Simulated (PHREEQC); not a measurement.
PHREEQC input (ion-association model, wateq4f.dat):

```
SOLUTION 1
  temp 20
  units mol/kgw
  pH 7 charge
  N(5) 0.076
  Ni 0.038
  B 0.0062
  Cl 1.1
END
```

Output (species under 1e-08 mol/kgw left out):

```
Initial solution 1.

-----------------------------Solution composition------------------------------

	Elements           Molality       Moles

	B                 6.200e-03   6.200e-03
	Cl                1.100e+00   1.100e+00
	N(5)              7.600e-02   7.600e-02
	Ni                3.800e-02   3.800e-02

----------------------------Description of solution----------------------------

                                       pH  =   0.089      Charge balance
                                       pe  =   4.000
                        Activity of water  =   0.961
                 Ionic strength (mol/kgw)  =   1.147e+00
                       Mass of water (kg)  =   1.000e+00
                 Total alkalinity (eq/kg)  =  -1.100e+00
                       Temperature (°C)  =  20.00
                  Electrical balance (eq)  =   2.558e-15
 Percent error, 100*(Cat-|An|)/(Cat+|An|)  =   0.00
                               Iterations  =  11
                                  Total H  = 1.121310e+02
                                  Total O  = 5.575282e+01

----------------------------Distribution of species----------------------------

                                               Log       Log       Log    mole V
   Species          Molality    Activity  Molality  Activity     Gamma  cm³/mol

   H+              1.100e+00   8.150e-01     0.041    -0.089    -0.130      0.00
   H2O             5.551e+01   9.613e-01     1.744    -0.017     0.000     18.05
B             6.200e-03
   H3BO3           6.200e-03   8.075e-03    -2.208    -2.093     0.115     (0)
Cl            1.100e+00
   Cl-             1.059e+00   6.296e-01     0.025    -0.201    -0.226     (0)
   NiCl2           1.518e-02   1.977e-02    -1.819    -1.704     0.115     (0)
   NiCl+           1.058e-02   8.649e-03    -1.976    -2.063    -0.087     (0)
N(5)          7.600e-02
   NO3-            7.600e-02   4.139e-02    -1.119    -1.383    -0.264     (0)
Ni            3.800e-02
   NiCl2           1.518e-02   1.977e-02    -1.819    -1.704     0.115     (0)
   Ni+2            1.224e-02   5.469e-03    -1.912    -2.262    -0.350     (0)
   NiCl+           1.058e-02   8.649e-03    -1.976    -2.063    -0.087     (0)

------------------------------Saturation indices-------------------------------

  Phase               SI** log IAP   log K(293 K,   1 atm)

  Bunsenite       -14.85     -2.10   12.75  NiO
  H2(g)            -8.18    -11.31   -3.13  H2
  H2O(g)           -1.66     -0.02    1.64  H2O
  Ni(OH)2         -12.54     -2.12   10.42  Ni(OH)2
  O2(g)           -68.59    -71.44   -2.85  O2

**For a gas, SI = log10(fugacity). Fugacity = pressure * phi / 1 atm.
  For ideal gases, phi = 1.
```

This is a speciation only: nothing precipitates in the calculation. Ionic strength above about 0.7 mol/kgw puts this run outside the model's range. Complexes and solids missing from the database can't appear. Rows of some solids may be left out of the saturation table. The pe isn't typed and stays at its default of 4, so the indices of metals, sulfur and redox gases mean little.
